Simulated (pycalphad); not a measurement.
Computed with pycalphad from the COST 507 light-alloy database (1999), at 1 atm. The database dates from 1999; later assessments differ in places, in temperatures and in the compounds included. Amounts are mole fractions of atoms.

### Question
Give the equilibrium state of Si-36.57Al (wt.%) at 550 K.

### Answer
```
T = 550.00 K, P = 101325 Pa, N = 1 mol of atoms
G = -14257 J/mol, H = 5976 J/mol, S = 36.79 J/(mol K)  (SER reference)
chemical potentials (J/mol): Si -12177, Al -17723
phase             fraction      x(Si)      x(Al)
DIAMOND_A4          0.6249     1.0000   1.45e-10
FCC_A1              0.3751   0.000374     0.9996
```

### Question
Give the equilibrium state of Si-36.57Al (wt.%) at 900 K.

### Answer
```
T = 900.00 K, P = 101325 Pa, N = 1 mol of atoms
G = -29981 J/mol, H = 22059 J/mol, S = 57.82 J/(mol K)  (SER reference)
chemical potentials (J/mol): Si -25785, Al -36975
phase             fraction      x(Si)      x(Al)
DIAMOND_A4          0.5578     1.0000    1.9e-06
LIQUID              0.4422     0.1519     0.8481
```

FCC_A1 is fcc; DIAMOND_A4 is diamond (Si).
